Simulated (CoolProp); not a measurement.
A single-stage vapour-compression cycle with the fluid: evaporating at 245.15 K (dew point), condensing at 301.15 K (bubble point), superheat 8 K, subcooling 0 K, compressor efficiency 0.75, no pressure losses. The same conditions are run with several fluids, on thermodynamics alone (safety and materials aside).

Values from CoolProp's reference Helmholtz-energy equation of state of each fluid (isobutane: Bücker 2006; sulfur dioxide: Gao 2016; R407C: Lemmon 2003; R1234yf: Lemmon 2022; R1233zd(E): Akasaka 2022; R236FA: Pan 2012). Blends and air are pseudo-pure fits.

| fluid | cooling COP | pressure ratio | discharge temperature (K) | refrigerating effect (kJ/kg) | volumetric capacity (kJ/m³) |
|---|---|---|---|---|---|
| isobutane | 2.57 | 7.48 | 322.2 | 262 | 379 |
| sulfur dioxide | 2.58 | 10.2 | 453.2 | 333 | 435 |
| R407C | 2.17 | 8.49 | 354.2 | 160 | 1040 |
| R1234yf | 2.39 | 6.87 | 318.1 | 113 | 693 |
| R1233zd(E) | 2.67 | 12.1 | 332.7 | 157 | 118 |
| R236FA | 2.47 | 10.4 | 315.1 | 111 | 237 |
